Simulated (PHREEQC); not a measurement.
Part of a PHREEQC output (ion-association model, wateq4f.dat) (species under 1e-09 mol/kgw left out):

```
Initial solution 1.

-----------------------------Solution composition------------------------------

	Elements           Molality       Moles

	Cl                4.200e-03   4.200e-03
	K                 2.200e-03   2.200e-03
	N(5)              3.020e-03   3.020e-03
	Pb                2.510e-03   2.510e-03

----------------------------Description of solution----------------------------

                                       pH  =   5.252      Charge balance
                                       pe  =   4.000
                        Activity of water  =   1.000
                 Ionic strength (mol/kgw)  =   9.125e-03
                       Mass of water (kg)  =   1.000e+00
                 Total alkalinity (eq/kg)  =   5.608e-15
                       Temperature (°C)  =  25.00
                  Electrical balance (eq)  =   7.286e-14
 Percent error, 100*(Cat-|An|)/(Cat+|An|)  =   0.00
                               Iterations  =   7
                                  Total H  = 1.110124e+02
                                  Total O  = 5.551528e+01

----------------------------Distribution of species----------------------------

                                               Log       Log       Log    mole V
   Species          Molality    Activity  Molality  Activity     Gamma  cm³/mol

   H+              6.115e-06   5.603e-06    -5.214    -5.252    -0.038      0.00
   OH-             1.976e-09   1.786e-09    -8.704    -8.748    -0.044     (0)
   H2O             5.551e+01   9.998e-01     1.744    -0.000     0.000     18.07
Cl            4.200e-03
   Cl-             3.964e-03   3.584e-03    -2.402    -2.446    -0.044     (0)
   PbCl+           2.336e-04   2.115e-04    -3.632    -3.675    -0.043     (0)
   PbCl2           1.199e-06   1.201e-06    -5.921    -5.920     0.001     (0)
   PbCl3-          3.777e-09   3.420e-09    -8.423    -8.466    -0.043     (0)
K             2.200e-03
   K+              2.200e-03   1.989e-03    -2.658    -2.701    -0.044     (0)
N(5)          3.020e-03
   NO3-            2.955e-03   2.667e-03    -2.529    -2.574    -0.045     (0)
   PbNO3+          6.458e-05   5.848e-05    -4.190    -4.233    -0.043     (0)
Pb            2.510e-03
   Pb+2            2.204e-03   1.482e-03    -2.657    -2.829    -0.172     (0)
   PbCl+           2.336e-04   2.115e-04    -3.632    -3.675    -0.043     (0)
   PbNO3+          6.458e-05   5.848e-05    -4.190    -4.233    -0.043     (0)
   PbOH+           5.695e-06   5.157e-06    -5.245    -5.288    -0.043     (0)
   PbCl2           1.199e-06   1.201e-06    -5.921    -5.920     0.001     (0)
   Pb2OH+3         4.179e-07   1.711e-07    -6.379    -6.767    -0.388     (0)
   PbCl3-          3.777e-09   3.420e-09    -8.423    -8.466    -0.043     (0)

------------------------------Saturation indices-------------------------------

  Phase               SI** log IAP   log K(298 K,   1 atm)

  Cotunnite        -2.95     -7.72   -4.77  PbCl2
  H2(g)           -18.50    -21.65   -3.15  H2
  H2O(g)           -1.51     -0.00    1.51  H2O
  Litharge         -5.05      7.67   12.72  PbO
  Massicot         -5.24      7.67   12.91  PbO
  Minium          -32.17     41.52   73.69  Pb3O4
  O2(g)           -46.18    -49.07   -2.89  O2
  Pb(OH)2          -0.48      7.67    8.15  Pb(OH)2
  Pb2O(OH)2       -10.85     15.35   26.20  PbO:Pb(OH)2
  Pb2O3           -27.19     33.85   61.04  Pb2O3
  PbMetal         -15.10    -10.83    4.27  Pb
  PbO:0.3H2O       -5.31      7.67   12.98  PbO:0.33H2O
  Plattnerite     -23.12     26.18   49.30  PbO2

**For a gas, SI = log10(fugacity). Fugacity = pressure * phi / 1 atm.
  For ideal gases, phi = 1.
```

### Question
What share of the Pb does its main species hold, and what mean charge does dissolved Pb carry?

### Answer
Pb+2 holds 88 % of the Pb; over all its species the charge per Pb is 1.88.

This is a speciation only: nothing precipitates in the calculation. Species that the database lacks are ignored. Rows of some solids may be left out of the saturation table. The pe isn't typed and stays at its default of 4, so the indices of metals, sulfur and redox gases mean little.
